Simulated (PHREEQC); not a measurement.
Make-up at 20 °C: 0.18 mmol/kgw CaSO4, 5.5 mmol/kgw Na2SO4 and 20 mmol/kgw KCl. Closed to the air; pH follows from the charge balance.

Equilibrium calculation in PHREEQC: ion-association model, wateq4f.dat.

Give the saturation index SI = log(IAP/K) of Mirabilite (Na2SO4:10H2O), Gypsum (CaSO4:2H2O), Halite (NaCl), before anything precipitates. Which could form?

Mirabilite -5.31; Gypsum -2.13; Halite -5.39. All of them are undersaturated.

A positive SI says that a solid can form, not how fast.
